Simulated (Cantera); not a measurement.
Cantera with NASA thermochemical tables; ideal gases at 1 bar, condensed phases pure. Values are per mole of reaction as written; species without (g) are pure solids or liquids, kept so even where they would boil at 1 bar. VN, VO: taken at fixed stoichiometry.

Question: Between 300 and 1925 K, where is each reaction favourable under standard conditions?
- 2 H2O(g) + NO(g) + VO = 2 H2O2(g) + VN

Answer: 
- 2 H2O(g) + NO(g) + VO = 2 H2O2(g) + VN: ΔG° is 371 kJ at 300 K and 579 kJ at 1925 K; it stays positive (K < 1). ΔH° is 331 kJ and ΔS° -129 J/K at 1925 K.
